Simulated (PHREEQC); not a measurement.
PHREEQC input (ion-association model, wateq4f.dat):

```
PHASES
  Fix_H+
    H+ = H+
    -log_k 0
SOLUTION 1
  temp 25
  units mol/kgw
  pH 7 charge
  Cl 0.1
  Na 0.1
END
SELECTED_OUTPUT 1
  -reset false
  -pH true
  -pe true
  -ionic_strength true
  -water true
  -totals Ba Cl Na S S(-2) S(6)
  -molalities H+ Ba+2 Cl- Na+ SO4-2 NaSO4- HSO4- H2S HS- S-2
    O2 BaOH+ OH- BaSO4
  -equilibrium_phases Barite
  -saturation_indices Halite Mirabilite
PRINT
  -reset false
USE solution 1
EQUILIBRIUM_PHASES 1
  Fix_H+ -2 HCl 10
    -force_equality true
  Barite 0 0.01
  O2(g) -0.68 10
END
# ... the last block is repeated for the other 16 points of pH, with NaOH or the acid as the point needs
```

Selected output (columns that matter, 14 of 17 rows; pH added in front):

```
pH	mu	Ba	Cl	Na	S	m_H+	m_Ba+2	m_Cl-	m_Na+	m_SO4-2	m_NaSO4-	Barite	si_Halite	si_Mirabilite
2	0.11231	3.6729e-05	0.1122	0.1	3.6729e-05	0.012186	3.6676e-05	0.1122	0.099996	2.2474e-05	4.01e-06	0.0099633	-3.764	-6.2169
2.56	0.10346	3.2043e-05	0.10335	0.1	3.2043e-05	0.0033426	3.1991e-05	0.10335	0.099996	2.4404e-05	4.4755e-06	0.009968	-3.7935	-6.1625
3.12	0.10103	3.0677e-05	0.10092	0.1	3.0677e-05	0.00091955	3.0625e-05	0.10092	0.099995	2.5099e-05	4.6393e-06	0.0099693	-3.802	-6.145
4.25	0.10018	3.0187e-05	0.10007	0.1	3.0187e-05	6.8139e-05	3.0135e-05	0.10007	0.099995	2.5367e-05	4.7018e-06	0.0099698	-3.8051	-6.1385
4.81	0.10013	3.0159e-05	0.10002	0.1	3.0159e-05	1.8766e-05	3.0106e-05	0.10002	0.099995	2.5382e-05	4.7055e-06	0.0099698	-3.8053	-6.1381
5.38	0.10012	3.0151e-05	0.10001	0.1	3.0151e-05	5.051e-06	3.0098e-05	0.10001	0.099995	2.5387e-05	4.7066e-06	0.0099698	-3.8053	-6.138
5.94	0.10011	3.0149e-05	0.1	0.1	3.0149e-05	1.3912e-06	3.0096e-05	0.1	0.099995	2.5388e-05	4.7068e-06	0.0099699	-3.8053	-6.1379
7.06	0.10011	3.0148e-05	0.1	0.1	3.0148e-05	1.0553e-07	3.0096e-05	0.1	0.099995	2.5388e-05	4.7069e-06	0.0099699	-3.8053	-6.1379
7.62	0.10011	3.0148e-05	0.1	0.1	3.0148e-05	2.9066e-08	3.0096e-05	0.1	0.099996	2.5389e-05	4.707e-06	0.0099699	-3.8053	-6.1379
8.19	0.10011	3.0148e-05	0.1	0.1	3.0148e-05	7.8231e-09	3.0096e-05	0.1	0.099997	2.5389e-05	4.707e-06	0.0099699	-3.8053	-6.1379
8.75	0.10012	3.0149e-05	0.1	0.10001	3.0149e-05	2.1547e-09	3.0096e-05	0.1	0.1	2.5389e-05	4.7073e-06	0.0099699	-3.8053	-6.1379
9.88	0.10021	3.0161e-05	0.1	0.1001	3.0161e-05	1.5974e-10	3.0105e-05	0.1	0.10009	2.5397e-05	4.7117e-06	0.0099698	-3.805	-6.1371
10.44	0.10047	3.0196e-05	0.1	0.10036	3.0196e-05	4.4e-11	3.013e-05	0.1	0.10036	2.5419e-05	4.724e-06	0.0099698	-3.804	-6.1351
11	0.10142	3.0321e-05	0.1	0.10131	3.0321e-05	1.2124e-11	3.022e-05	0.1	0.10131	2.55e-05	4.769e-06	0.0099697	-3.8006	-6.1276
```
